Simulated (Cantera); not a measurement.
Standard-state values (1 bar) from the NASA 1993 polynomials, evaluated with Cantera. Values are per mole of reaction as written; species without (g) are pure solids or liquids, kept so even where they would boil at 1 bar.

4 Cr + 4 NH3(g) + 3 O2(g) = 4 CrN + 6 H2O(g), with ΔH° = -1736.2 kJ and ΔS° = -198.7 J/K at 300 K.

Question: How far is the shortcut ΔG° ≈ ΔH°(300 K) − T·ΔS°(300 K) from the full temperature-dependent value at 598, 798, 998, 1198, 1398 K?

Answer: 
```
T (K)  shortcut (kJ)  full (kJ)  difference (kJ)  difference in log10 K
-----  -------------  ---------  ---------------  ---------------------
598          -1617.4    -1624.4              7.0                  -0.61
798          -1577.7    -1592.9             15.2                  -1.00
998          -1537.9    -1562.2             24.2                  -1.27
1198         -1498.2    -1531.6             33.4                  -1.46
1398         -1458.5    -1500.8             42.3                  -1.58
```
The shortcut ignores the heat-capacity change of the reaction.
